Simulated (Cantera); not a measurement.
A closed system holds: 1 mol CCl₄, 0.1 mol HCl, 0.29 mol H₂, at 1902 °C and 3.10 Pa.

Method: chemical equilibrium by Gibbs-energy minimisation in Cantera with the NASA 1993 tables (ideal gas, pure condensed phases). Candidate condensed phases: C, C₆H₆, C₇H₈, C₈H₁₈; 91 gas species. The numbers say what is thermodynamically allowed, not how fast it happens.

Base state: Cl 0.849, HCl 0.0883, H 0.0583, H₂ 0.00442, C₃ 4.67e-5, C 3.14e-5, Cl₂ 1.20e-5 (mole fractions); condensed: C(graphite).

**Question.** What changes in the equilibrium state with this change: H₂ from 0.29 to 16 mol?

**Answer.** 
| species | before | after |
|---|---|---|
| H | 0.0583 | 0.506 |
| H₂ | 0.00442 | 0.333 |
| Cl | 0.849 | 0.0839 |
| HCl | 0.0883 | 0.0757 |
| Cl₂ | 1.20e-5 | 1.17e-7 |
| C₂H₂ (acetylene) | 9.87e-6 | 0.000744 |
| C(graphite), mol | 0.999 | 0.955 |

**Question.** What changes in the equilibrium state with this change: temperature from 1902 °C to 1352 °C?

**Answer.** 
```json
[
 {"species": "Cl", "before": "0.849", "after": "0.833"},
 {"species": "HCl", "before": "0.0883", "after": "0.166"},
 {"species": "Cl₂", "before": "1.20e-5", "after": "0.00133"},
 {"species": "H", "before": "0.0583", "after": "2.52e-5"},
 {"species": "C₃", "before": "4.67e-5", "after": "<1e-9"},
 {"species": "C", "before": "3.14e-5", "after": "<1e-9"},
 {"species": "C(graphite), mol", "before": "0.999", "after": "1.00"}
]
```

**Question.** What changes in the equilibrium state with this change: CCl₄ replaced by CHF₃?

**Answer.** 
```tsv
species	before	after
HF	0	0.545
F	0	0.410
Cl	0.849	0.0324
HCl	0.0883	4.68e-5
H	0.0583	0.000809
CF₂	0	0.00798
CF	0	0.00419
H₂	0.00442	8.51e-7
C(graphite), mol	0.999	0.962
```
